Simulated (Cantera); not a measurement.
A perfectly stirred reactor is fed with C2H4 : O2 : N2 = 1 : 6.25 : 61.9 (molar parts), equivalence ratio 0.48, at 500000 Pa; it is adiabatic with a 748 K inlet, and is followed from long to short residence time, starting on the burning branch (τ in s: 0.026, 0.013, 0.0063, 0.0031, 0.0015, 0.00076, 0.00037, 0.00018, 9.1e-05, 4.5e-05, 2.2e-05, 1.1e-05).

Cantera simulation using GRI-Mech 3.0 (53 species, 325 reactions); the numbers are that mechanism's predictions, not measurements. GRI-Mech 3.0 was tuned for natural gas; its chemistry of ethylene as a main component is partial and can be far from experiment.

Problem. What does this change do: inlet temperature 748 to 775 K?

Solution. 
| quantity | before | after |
|---|---|---|
| blow-out, bracketed by the residence times tried | burning at 13.0 ms, out at 6.30 ms | burning at 6.30 ms, out at 3.10 ms |
| x(C2H4) at τ = 26.0 ms | 8.09e-5 | 5.48e-5 |
| x(O2) at τ = 26.0 ms | 0.0485 | 0.0480 |
| x(CH2CO) at τ = 26.0 ms | 4.32e-5 | 2.97e-5 |
| x(NO) at τ = 26.0 ms | 1.59e-7 | 3.40e-7 |
| x(H2O2) at τ = 26.0 ms | 9.23e-7 | 4.26e-7 |
| x(C2H4) at τ = 0.370 ms | 0.0145 | 0.0145 |
| x(O2) at τ = 0.370 ms | 0.0904 | 0.0904 |
| x(CH2CO) at τ = 0.370 ms | <1e-12 | <1e-12 |
| x(NO) at τ = 0.370 ms | <1e-12 | <1e-12 |
| x(H2O2) at τ = 0.370 ms | <1e-12 | <1e-12 |
